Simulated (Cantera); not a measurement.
Charge: 1 mol c-C4F8, 1.1 mol F2, 1.2 mol H2, at 2550 K and 59.3 Torr.

Cantera's Mixture.equilibrate('TP', solver="vcs", rtol=1e-11, max_steps=5000) on the NASA tables stopped like this:

```
ERROR: FAILURE its = 5001!

*******************************************************************************
CanteraError thrown by MultiPhase::equilibrate:
VCS solver failed. Return code: -1
*******************************************************************************
```

Q: What got this run through?

A: Several could match; the one computed here: The failure is numerical, not chemical. The same input converged with solver="gibbs", rtol=1e-10, max_steps=50000, and the result passed a check of the equilibrium conditions:
```
T = 2550 K  P = 7900 Pa  gas = 6.66 mol
   x: HF 3.603e-01  CF2 3.322e-01  F 2.283e-01  CF4 5.855e-02  CF3 1.186e-02  CF 8.667e-03  H 4.615e-05  C2F2 4.154e-05  C3 1.348e-05  C2F4 1.259e-05  CHF3 4.706e-06  C 4.132e-06  F2 2.131e-06  C2 1.254e-06
   condensed (mol): C(gr) 1.26
```

The gas is ideal and each condensed phase is pure. The feed counts by its element totals alone. The tables' values for C2F4 are old estimates; treat these amounts as uncertain. Gases not in the tables: C2F6 and larger saturated fluorocarbons.
